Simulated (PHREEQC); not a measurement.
Part of a PHREEQC output (ion-association model, phreeqc.dat) (species under 1e-09 mol/kgw left out):

```
Initial solution 1.

-----------------------------Solution composition------------------------------

	Elements           Molality       Moles

	Cu(2)             6.700e-02   6.700e-02
	Na                7.800e-04   7.800e-04
	S(6)              6.739e-02   6.739e-02

----------------------------Description of solution----------------------------

                                       pH  =   4.023      Charge balance
                                       pe  =   4.000
    Specific Conductance (µS/cm,  90°C)  = 16943
                        Density (g/cm³)  =   0.97551
                               Volume (L)  =   1.03614
                        Activity of water  =   0.998
                 Ionic strength (mol/kgw)  =   1.408e-01
                       Mass of water (kg)  =   1.000e+00
                 Total alkalinity (eq/kg)  =  -1.165e-12
                       Temperature (°C)  =  90.00
                  Electrical balance (eq)  =  -4.280e-11
 Percent error, 100*(Cat-|An|)/(Cat+|An|)  =  -0.00
                               Iterations  =   8
                                  Total H  = 1.110141e+02
                                  Total O  = 5.577659e+01

----------------------------Distribution of species----------------------------

                                               Log       Log       Log    mole V
   Species          Molality    Activity  Molality  Activity     Gamma  cm³/mol

   H+              1.201e-04   9.490e-05    -3.921    -4.023    -0.102      0.00
   OH-             5.874e-09   4.142e-09    -8.231    -8.383    -0.152     -4.44
   H2O             5.551e+01   9.982e-01     1.744    -0.001     0.000     18.66
Cu(2)         6.700e-02
   Cu+2            3.457e-02   1.100e-02    -1.461    -1.959    -0.497    -27.54
   CuSO4           3.162e-02   3.266e-02    -1.500    -1.486     0.014     17.28
   Cu2(OH)2+2      4.060e-04   1.172e-04    -3.391    -3.931    -0.540     (0)
   CuOH+           1.617e-06   1.157e-06    -5.791    -5.937    -0.145     (0)
   Cu(OH)2         2.462e-08   2.543e-08    -7.609    -7.595     0.014     (0)
Na            7.800e-04
   Na+             7.288e-04   5.368e-04    -3.137    -3.270    -0.133      0.66
   NaSO4-          5.121e-05   3.796e-05    -4.291    -4.421    -0.130     11.40
S(6)          6.739e-02
   SO4-2           3.503e-02   1.006e-02    -1.456    -1.997    -0.542     16.47
   CuSO4           3.162e-02   3.266e-02    -1.500    -1.486     0.014     17.28
   HSO4-           6.936e-04   5.083e-04    -3.159    -3.294    -0.135     41.64
   NaSO4-          5.121e-05   3.796e-05    -4.291    -4.421    -0.130     11.40

------------------------------Saturation indices-------------------------------

  Phase               SI** log IAP   log K(363 K,   1 atm)

  H2(g)           -16.31    -19.43   -3.12  H2
  H2O(g)           -0.16     -0.00    0.16  H2O
  O2(g)           -33.19    -36.31   -3.11  O2

**For a gas, SI = log10(fugacity). Fugacity = pressure * phi / 1 atm.
  For ideal gases, phi = 1.
```

What share of the Cu does its main species hold, and what mean charge does dissolved Cu carry?

Cu+2 holds 52 % of the Cu; over all its species the charge per Cu is 1.04.

This is a speciation only: nothing precipitates in the calculation. Constants without temperature data keep their 25 °C values here. Rows of some solids may be left out of the saturation table. The pe isn't typed and stays at its default of 4, so the indices of metals, sulfur and redox gases mean little. Solids whose constants lack an enthalpy keep their 25 °C log K in the table.
